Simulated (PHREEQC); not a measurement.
Part of a PHREEQC output (ion-association model, phreeqc.dat) (species under 1e-09 mol/kgw left out):

```
Initial solution 1.

-----------------------------Solution composition------------------------------

	Elements           Molality       Moles

	Cl                1.400e-02   1.400e-02
	Cu(2)             4.300e-03   4.300e-03
	Mg                6.800e-05   6.800e-05
	S(6)              4.368e-03   4.368e-03

----------------------------Description of solution----------------------------

                                       pH  =   1.961      Charge balance
                                       pe  =   4.000
    Specific Conductance (µS/cm,  25°C)  = 5566
                        Density (g/cm³)  =   0.99799
                               Volume (L)  =   1.00322
                        Activity of water  =   0.999
                 Ionic strength (mol/kgw)  =   2.607e-02
                       Mass of water (kg)  =   1.000e+00
                 Total alkalinity (eq/kg)  =  -1.400e-02
                       Temperature (°C)  =  25.00
                  Electrical balance (eq)  =   6.531e-16
 Percent error, 100*(Cat-|An|)/(Cat+|An|)  =   0.00
                               Iterations  =   9
                                  Total H  = 1.110264e+02
                                  Total O  = 5.552369e+01

----------------------------Distribution of species----------------------------

                                               Log       Log       Log    mole V
   Species          Molality    Activity  Molality  Activity     Gamma  cm³/mol

   H+              1.245e-02   1.095e-02    -1.905    -1.961    -0.056      0.00
   H2O             5.551e+01   9.994e-01     1.744    -0.000     0.000     18.07
Cl            1.400e-02
   Cl-             1.392e-02   1.189e-02    -1.856    -1.925    -0.069     18.20
   CuCl+           7.776e-05   6.650e-05    -4.109    -4.177    -0.068      0.76
   CuCl2           4.220e-07   4.245e-07    -6.375    -6.372     0.003     31.02
Cu(2)         4.300e-03
   Cu+2            3.695e-03   2.078e-03    -2.432    -2.682    -0.250    -26.25
   CuSO4           5.269e-04   5.301e-04    -3.278    -3.276     0.003     13.09
   CuCl+           7.776e-05   6.650e-05    -4.109    -4.177    -0.068      0.76
   CuCl2           4.220e-07   4.245e-07    -6.375    -6.372     0.003     31.02
   CuOH+           2.218e-09   1.897e-09    -8.654    -8.722    -0.068     (0)
Mg            6.800e-05
   Mg+2            5.843e-05   3.287e-05    -4.233    -4.483    -0.250    -21.45
   MgSO4           9.569e-06   9.626e-06    -5.019    -5.017     0.003      5.84
S(6)          4.368e-03
   SO4-2           2.280e-03   1.249e-03    -2.642    -2.903    -0.261     15.00
   HSO4-           1.551e-03   1.330e-03    -2.809    -2.876    -0.067     40.40
   CuSO4           5.269e-04   5.301e-04    -3.278    -3.276     0.003     13.09
   MgSO4           9.569e-06   9.626e-06    -5.019    -5.017     0.003      5.84

------------------------------Saturation indices-------------------------------

  Phase               SI** log IAP   log K(298 K,   1 atm)

  H2(g)           -11.97    -15.07   -3.10  H2
  H2O(g)           -1.50     -0.00    1.50  H2O
  O2(g)           -59.35    -62.24   -2.89  O2

**For a gas, SI = log10(fugacity). Fugacity = pressure * phi / 1 atm.
  For ideal gases, phi = 1.
```

Task: What share of the Mg does its main species hold, and what mean charge does dissolved Mg carry?

Result: Mg+2 holds 86 % of the Mg; over all its species the charge per Mg is 1.72.

This is a speciation only: nothing precipitates in the calculation. Rows of some solids may be left out of the saturation table. The pe isn't typed and stays at its default of 4, so the indices of metals, sulfur and redox gases mean little.
